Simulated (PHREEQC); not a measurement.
A solution holds 0.044 mol SrCl2, 0.092 mol NaHCO3, 0.0054 mol MgSO4 and 0.0051 mol KCl per kg of water, at 20 °C. Closed to the air; pH follows from the charge balance.

The numbers come from PHREEQC with the ion-association model, phreeqc.dat.

Task: Give the saturation index SI = log(IAP/K) of Sylvite (KCl), Halite (NaCl), before anything precipitates. Which could form?

Result: Sylvite -4.50; Halite -3.92. All of them are undersaturated. (pH 7.85.)

A positive SI says that a solid can form, not how fast.
